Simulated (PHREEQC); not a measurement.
Dissolve 0.093 mol/kgw FeCl3, 0.25 mol/kgw MgSO4 and 0.011 mol/kgw Na2SO4 at 55 °C. Closed to the air; pH follows from the charge balance.

Computed with PHREEQC (ion-association model, wateq4f.dat).

**Question.** Give the saturation index SI = log(IAP/K) of Halite (NaCl), Epsomite (MgSO4:7H2O), Jarosite-Na (NaFe3(SO4)2(OH)6), Goethite (FeOOH), Hematite (Fe2O3), Mirabilite (Na2SO4:10H2O), before anything precipitates. Which could form?

**Answer.** Halite -4.27; Epsomite -1.60; Jarosite-Na +5.06; Goethite +5.49; Hematite +13.11; Mirabilite -5.94. Supersaturated: Jarosite-Na, Goethite, Hematite. (pH 2.42.)

Away from 25 °C the constants follow the database's enthalpies or fits; those with neither stay at their 25 °C values.
